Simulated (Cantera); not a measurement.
## Premixed flame

A freely propagating, adiabatic, planar premixed flame of 7.46 % CH4, 15.2 % O2, 57.2 % N2, 20.1 % H2O, equivalence ratio 0.98, unburnt at 375 K and 500000 Pa; mixture-averaged transport, grid criteria slope 0.08 and curve 0.16, no radiation.

Detailed kinetics in Cantera: GRI-Mech 3.0 (53 species, 325 reactions). Burning velocities carry a grid error of a few per cent, more on coarse grids.

```json
[
 {"z (mm)": "-1.43", "T (K)": "376", "u (m/s)": "0.0707", "x CH4": "0.0745", "x O2": "0.152", "x H2O": "0.201", "x H2O2": "4.11e-8", "x CH2O": "1.58e-7", "x N2O": "<1e-8"},
 {"z (mm)": "-0.951", "T (K)": "384", "u (m/s)": "0.0724", "x CH4": "0.0739", "x O2": "0.151", "x H2O": "0.202", "x H2O2": "4.62e-7", "x CH2O": "2.84e-6", "x N2O": "<1e-8"},
 {"z (mm)": "-0.713", "T (K)": "412", "u (m/s)": "0.0778", "x CH4": "0.0722", "x O2": "0.149", "x H2O": "0.206", "x H2O2": "1.93e-6", "x CH2O": "1.59e-5", "x N2O": "<1e-8"},
 {"z (mm)": "-0.476", "T (K)": "552", "u (m/s)": "0.105", "x CH4": "0.0648", "x O2": "0.139", "x H2O": "0.222", "x H2O2": "9.27e-6", "x CH2O": "0.000120", "x N2O": "1.14e-8"},
 {"z (mm)": "-0.238", "T (K)": "1008", "u (m/s)": "0.192", "x CH4": "0.0403", "x O2": "0.0985", "x H2O": "0.267", "x H2O2": "2.56e-5", "x CH2O": "0.000640", "x N2O": "6.95e-8"},
 {"z (mm)": "-0.119", "T (K)": "1367", "u (m/s)": "0.261", "x CH4": "0.0197", "x O2": "0.0618", "x H2O": "0.302", "x H2O2": "5.95e-6", "x CH2O": "0.000756", "x N2O": "1.38e-7"},
 {"z (mm)": "0", "T (K)": "1718", "u (m/s)": "0.327", "x CH4": "0.00180", "x O2": "0.0227", "x H2O": "0.333", "x H2O2": "1.66e-6", "x CH2O": "0.000142", "x N2O": "2.28e-7"},
 {"z (mm)": "0.119", "T (K)": "1843", "u (m/s)": "0.348", "x CH4": "4.48e-6", "x O2": "0.00953", "x H2O": "0.342", "x H2O2": "7.02e-7", "x CH2O": "9.67e-7", "x N2O": "3.16e-7"},
 {"z (mm)": "0.238", "T (K)": "1881", "u (m/s)": "0.355", "x CH4": "1.90e-8", "x O2": "0.00681", "x H2O": "0.345", "x H2O2": "4.23e-7", "x CH2O": "<1e-8", "x N2O": "3.01e-7"},
 {"z (mm)": "0.476", "T (K)": "1907", "u (m/s)": "0.359", "x CH4": "<1e-8", "x O2": "0.00508", "x H2O": "0.347", "x H2O2": "2.17e-7", "x CH2O": "<1e-8", "x N2O": "2.15e-7"},
 {"z (mm)": "0.951", "T (K)": "1921", "u (m/s)": "0.362", "x CH4": "<1e-8", "x O2": "0.00418", "x H2O": "0.349", "x H2O2": "1.15e-7", "x CH2O": "<1e-8", "x N2O": "1.27e-7"},
 {"z (mm)": "1.90", "T (K)": "1927", "u (m/s)": "0.363", "x CH4": "<1e-8", "x O2": "0.00382", "x H2O": "0.350", "x H2O2": "7.77e-8", "x CH2O": "<1e-8", "x N2O": "8.55e-8"},
 {"z (mm)": "3.80", "T (K)": "1928", "u (m/s)": "0.363", "x CH4": "<1e-8", "x O2": "0.00375", "x H2O": "0.350", "x H2O2": "7.02e-8", "x CH2O": "<1e-8", "x N2O": "7.69e-8"}
]
```
x: mole fraction of selected species; z is measured from the peak of heat release.

```json
{
 "laminar_burning_velocity": "7.06 cm/s",
 "thermal_thickness": "0.476 mm",
 "peak x(H2O2)": "2.56e-5",
 "peak x(CH2O)": "0.000815",
 "grid_points": "128"
}
```
